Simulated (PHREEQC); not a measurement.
PHREEQC input (ion-association model, phreeqc.dat):

```
SOLUTION 1
  temp 90
  units mmol/kgw
  pH 7 charge
  Na 6.4
  C(4) 8.9
END
```

Output:

```
Initial solution 1.

-----------------------------Solution composition------------------------------

	Elements           Molality       Moles

	C(4)              8.900e-03   8.900e-03
	Na                6.400e-03   6.400e-03

----------------------------Description of solution----------------------------

                                       pH  =   6.741      Charge balance
                                       pe  =   4.000
    Specific Conductance (µS/cm,  90°C)  = 1596
                        Density (g/cm³)  =   0.96569
                               Volume (L)  =   1.03620
                        Activity of water  =   1.000
                 Ionic strength (mol/kgw)  =   6.386e-03
                       Mass of water (kg)  =   1.000e+00
                 Total alkalinity (eq/kg)  =   6.400e-03
                       Total CO2 (mol/kg)  =   8.900e-03
                       Temperature (°C)  =  90.00
                  Electrical balance (eq)  =   1.870e-17
 Percent error, 100*(Cat-|An|)/(Cat+|An|)  =   0.00
                               Iterations  =   8
                                  Total H  = 1.110188e+02
                                  Total O  = 5.553041e+01

----------------------------Distribution of species----------------------------

                                               Log       Log       Log    mole V
   Species          Molality    Activity  Molality  Activity     Gamma  cm³/mol

   OH-             2.394e-06   2.170e-06    -5.621    -5.664    -0.043     -5.12
   H+              1.978e-07   1.814e-07    -6.704    -6.741    -0.038      0.00
   H2O             5.551e+01   9.997e-01     1.744    -0.000     0.000     18.66
C(4)          8.900e-03
   HCO3-           6.369e-03   5.798e-03    -2.196    -2.237    -0.041     25.27
   CO2             2.509e-03   2.512e-03    -2.601    -2.600     0.001     38.10
   NaHCO3          1.396e-05   1.398e-05    -4.855    -4.855     0.001      1.80
   NaCO3-          4.113e-06   3.732e-06    -5.386    -5.428    -0.042     -1.70
   CO3-2           3.410e-06   2.342e-06    -5.467    -5.630    -0.163    -11.03
   (CO2)2          5.111e-07   5.119e-07    -6.291    -6.291     0.001     76.21
H(0)          2.735e-25
   H2              1.367e-25   1.369e-25   -24.864   -24.864     0.001     28.57
Na            6.400e-03
   Na+             6.382e-03   5.799e-03    -2.195    -2.237    -0.042      0.28
   NaHCO3          1.396e-05   1.398e-05    -4.855    -4.855     0.001      1.80
   NaCO3-          4.113e-06   3.732e-06    -5.386    -5.428    -0.042     -1.70
   NaOH            1.257e-18   1.258e-18   -17.901   -17.900     0.001     (0)
O(0)          7.406e-26
   O2              3.703e-26   3.709e-26   -25.431   -25.431     0.001     33.54

------------------------------Saturation indices-------------------------------

  Phase               SI** log IAP   log K(363 K,   1 atm)

  CO2(g)           -0.66     -2.60   -1.94  CO2
  H2(g)           -21.75    -24.86   -3.12  H2
  H2O(g)           -0.16     -0.00    0.16  H2O
  O2(g)           -22.32    -25.43   -3.11  O2

**For a gas, SI = log10(fugacity). Fugacity = pressure * phi / 1 atm.
  For ideal gases, phi = 1.
```

Precipitation was switched off in this run. Complexes and solids missing from the database can't appear. At this temperature some constants are extrapolated from 25 °C, and those without enthalpy data are left unchanged. Rows of some solids may be left out of the saturation table. The pe isn't typed and stays at its default of 4, so the indices of metals, sulfur and redox gases mean little. Solids whose constants lack an enthalpy keep their 25 °C log K in the table.
